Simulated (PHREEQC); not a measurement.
Synthetic water in mg/L, 25 °C, pH 6.27, pe 12.8: Na 163; K 27.6; Ca 417; Mg 56; Cl 580; S(6) as SO4 417; Alkalinity as HCO3 523; Si as SiO2 1.31; B 0.0489; Ba 0.531; Sr 4.67.

Valence states are taken as typed.

Computed with PHREEQC (ion-association model, phreeqc.dat).

This is a speciation only: nothing precipitates in the calculation.

Problem. Order these S species by the share of S that they hold, largest first: KSO4-, NaSO4-, SO4-2, MgSO4, CaSO4.

Solution. SO4-2 (67 %), CaSO4 (25 %), MgSO4 (7.1 %), NaSO4- (1.1 %), KSO4- (0.15 %)

Problem. Order these Ca species by the share of Ca that they hold, largest first: Ca+2, CaHCO3+, CaSO4.

Solution. Ca+2 (85 %), CaSO4 (10 %), CaHCO3+ (4.3 %)

The pH is 6.27 and the ionic strength 0.0439 mol/kgw. Examples of supersaturated solids here: Barite. Others may be too.
